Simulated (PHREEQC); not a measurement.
## Brine

Make-up at 25 °C: 32 mmol/kgw Na2CO3, 50 mmol/kgw Na2SO4 and 0.11 mmol/kgw MgCl2. Closed to the air; pH follows from the charge balance.

All values are PHREEQC results (ion-association model, wateq4f.dat), not measurements.

No solid was allowed to form.

Estimate the pH, ionic strength.

pH 11.02; ionic strength 0.200 mol/kgw.

In which forms is S present?

SO4-2 83 %, NaSO4- 17 % of the S.

Saturation is exceeded, for instance for Brucite, Magnesite (slow to form); the values hold only as long as no solid forms.
